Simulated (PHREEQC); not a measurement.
PHREEQC input (ion-association model, wateq4f.dat):

```
SOLUTION 1
  temp 20
  units mmol/kgw
  pH 7 charge
  Se(6) 8.3
  Na 17.085
  C(4) 0.485
END
```

Output:

```
Initial solution 1.

-----------------------------Solution composition------------------------------

	Elements           Molality       Moles

	C(4)              4.850e-04   4.850e-04
	Na                1.709e-02   1.709e-02
	Se(6)             8.300e-03   8.300e-03

----------------------------Description of solution----------------------------

                                       pH  =   8.180      Charge balance
                                       pe  =   4.000
                        Activity of water  =   1.000
                 Ionic strength (mol/kgw)  =   2.539e-02
                       Mass of water (kg)  =   1.000e+00
                 Total alkalinity (eq/kg)  =   4.850e-04
                       Total CO2 (mol/kg)  =   4.850e-04
                       Temperature (°C)  =  20.00
                  Electrical balance (eq)  =  -2.481e-12
 Percent error, 100*(Cat-|An|)/(Cat+|An|)  =  -0.00
                               Iterations  =   5
                                  Total H  = 1.110129e+02
                                  Total O  = 5.554087e+01

----------------------------Distribution of species----------------------------

                                               Log       Log       Log    mole V
   Species          Molality    Activity  Molality  Activity     Gamma  cm³/mol

   OH-             1.200e-06   1.026e-06    -5.921    -5.989    -0.068     (0)
   H+              7.504e-09   6.615e-09    -8.125    -8.180    -0.055      0.00
   H2O             5.551e+01   9.996e-01     1.744    -0.000     0.000     18.05
C(4)          4.850e-04
   HCO3-           4.700e-04   4.066e-04    -3.328    -3.391    -0.063     (0)
   CO2             6.445e-06   6.483e-06    -5.191    -5.188     0.003     (0)
   CO3-2           4.619e-06   2.589e-06    -5.335    -5.587    -0.251     (0)
   NaHCO3          3.345e-06   3.365e-06    -5.476    -5.473     0.003     (0)
   NaCO3-          6.344e-07   5.489e-07    -6.198    -6.260    -0.063     (0)
H(0)          6.479e-28
   H2              3.239e-28   3.258e-28   -27.490   -27.487     0.003     (0)
Na            1.709e-02
   Na+             1.708e-02   1.471e-02    -1.767    -1.832    -0.065     (0)
   NaHCO3          3.345e-06   3.365e-06    -5.476    -5.473     0.003     (0)
   NaCO3-          6.344e-07   5.489e-07    -6.198    -6.260    -0.063     (0)
O(0)          1.782e-39
   O2              8.912e-40   8.964e-40   -39.050   -39.047     0.003     (0)
Se(6)         8.300e-03
   SeO4-2          8.300e-03   4.534e-03    -2.081    -2.344    -0.263     (0)
   HSeO4-          1.384e-09   1.190e-09    -8.859    -8.924    -0.066     (0)

------------------------------Saturation indices-------------------------------

  Phase               SI** log IAP   log K(293 K,   1 atm)

  CO2(g)           -3.78     -5.19   -1.41  CO2
  H2(g)           -24.36    -27.49   -3.13  H2
  H2O(g)           -1.64     -0.00    1.64  H2O
  Nahcolite        -4.63     -5.22   -0.59  NaHCO3
  Natron           -7.75     -9.25   -1.51  Na2CO3:10H2O
  O2(g)           -36.19    -39.05   -2.85  O2
  Thermonatrite    -9.41     -9.25    0.16  Na2CO3:H2O
  Trona           -13.90    -14.47   -0.57  NaHCO3:Na2CO3:2H2O

**For a gas, SI = log10(fugacity). Fugacity = pressure * phi / 1 atm.
  For ideal gases, phi = 1.
```

Precipitation was switched off in this run. Rows of some solids may be left out of the saturation table. The pe isn't typed and stays at its default of 4, so the indices of metals, sulfur and redox gases mean little.
